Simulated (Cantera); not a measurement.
# Premixed flame

A freely propagating, adiabatic, planar premixed flame of C2H6 : O2 : N2 = 1 : 3.18 : 12 (molar parts), unburnt at 550 K and 750 Torr; unity-Lewis-number transport, grid criteria slope 0.08 and curve 0.16, no radiation.

Detailed kinetics in Cantera: GRI-Mech 3.0 (53 species, 325 reactions). Unity Lewis numbers drop preferential diffusion, which matters most where H2 and H carry the flame. Burning velocities carry a grid error of a few per cent, more on coarse grids.

```
z (mm)   T (K)  u (m/s)    x C2H6     x O2      x CO    x C2H      x H2   x H2O2
-------  -----  -------  --------  -------  --------  -------  --------  -------
-1.10      550    0.825    0.0618    0.196   1.69e-5    <1e-8   8.77e-6  1.40e-7
-0.734     553    0.829    0.0616    0.196  0.000147    <1e-8   7.64e-5  1.21e-6
-0.550     564    0.846    0.0611    0.195  0.000652    <1e-8  0.000339  5.25e-6
-0.367     634    0.954    0.0574    0.187   0.00392    <1e-8   0.00203  2.81e-5
-0.183    1023     1.58    0.0358    0.142    0.0231    <1e-8    0.0120  8.31e-5
-0.0917   1430     2.27    0.0140   0.0931    0.0441  3.60e-8    0.0223  3.14e-5
0         1840     2.99  0.000588   0.0432    0.0635  2.52e-6    0.0267  8.51e-7
0.0917    1982     3.24   6.06e-7   0.0219    0.0608  8.48e-7    0.0204  2.58e-7
0.183     2024     3.30     <1e-8   0.0169    0.0540  2.51e-8    0.0195  2.28e-7
0.367     2080     3.37     <1e-8   0.0140    0.0485    <1e-8    0.0196  1.86e-7
0.734     2150     3.47     <1e-8   0.0115    0.0453    <1e-8    0.0181  1.41e-7
1.47      2228     3.57     <1e-8  0.00884    0.0421    <1e-8    0.0159  1.04e-7
2.94      2298     3.66     <1e-8  0.00616    0.0387    <1e-8    0.0138  7.74e-8
```
x: mole fraction of selected species; z is measured from the peak of heat release.

| Property | Result |
|---|---|
| laminar burning velocity | 82.4 cm/s |
| thermal thickness | 0.367 mm |
| peak x(CO) | 0.0648 |
| peak x(C2H) | 3.04e-6 |
| peak x(H2) | 0.0273 |
| peak x(H2O2) | 8.33e-5 |
